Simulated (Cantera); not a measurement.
A perfectly stirred reactor is fed with C₂H₆ : O₂ : N₂ = 1 : 8.14 : 41.5 (molar parts), at 4.93 atm; it is adiabatic with a 398 K inlet, and is followed from long to short residence time, starting on the burning branch (τ in s: 0.024, 0.011, 0.005, 0.0023, 0.001, 0.00047, 0.00022, 9.8e-05, 4.5e-05, 2e-05).

Computed with Cantera and GRI-Mech 3.0 (53 species, 325 reactions).

What does this change do: C2H6 1 to 1.4 parts?


```csv
quantity,before,after
state,not burning at any residence time tried,not reached
x(C₂H₆) at τ = 24.0 ms,0.0197,6.46e-6
x(O₂) at τ = 24.0 ms,0.161,0.0630
x(HCO) at τ = 24.0 ms,<1e-12,1.35e-8
x(CH₂CO) at τ = 24.0 ms,<1e-12,1.15e-5
x(CH₂O) at τ = 24.0 ms,<1e-12,1.49e-6
x(C₂H₆) at τ = 0.470 ms,0.0197,0.0274
x(O₂) at τ = 0.470 ms,0.161,0.159
x(HCO) at τ = 0.470 ms,<1e-12,<1e-12
x(CH₂CO) at τ = 0.470 ms,<1e-12,<1e-12
x(CH₂O) at τ = 0.470 ms,<1e-12,<1e-12
"blow-out, bracketed by the residence times tried",not reached,"burning at 2.30 ms, out at 1.00 ms"
```
